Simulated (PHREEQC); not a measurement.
Synthetic water in mg/L, 90 °C, pH 3.94, pe 10.9:

```json
[
 {"constituent": "Na", "mg/L": "400"},
 {"constituent": "K", "mg/L": "24.5"},
 {"constituent": "Ca", "mg/L": "210"},
 {"constituent": "Mg", "mg/L": "232"},
 {"constituent": "Cl", "mg/L": "516"},
 {"constituent": "S(6) as SO4", "mg/L": "1500"},
 {"constituent": "F", "mg/L": "0.522"},
 {"constituent": "O(0) (dissolved oxygen)", "mg/L": "0.381"},
 {"constituent": "Al", "mg/L": "2.05"},
 {"constituent": "Zn", "mg/L": "45.2"},
 {"constituent": "N(5) as NO3", "mg/L": "27.5"},
 {"constituent": "Mn(2)", "mg/L": "0.413"}
]
```

Valence states are taken as typed.

Computed with PHREEQC (ion-association model, phreeqc.dat).

Q: Give the saturation index SI = log(IAP/K) of Gibbsite (Al(OH)3), Al(OH)3(a) (Al(OH)3), before anything precipitates. Which could form?

A: Gibbsite +0.67; Al(OH)3(a) -1.54. Supersaturated: Gibbsite. (pH 3.94.)

At this temperature some constants are extrapolated from 25 °C, and those without enthalpy data are left unchanged. Fluoro complexes past AlF4- and FeF3 are missing from the database.
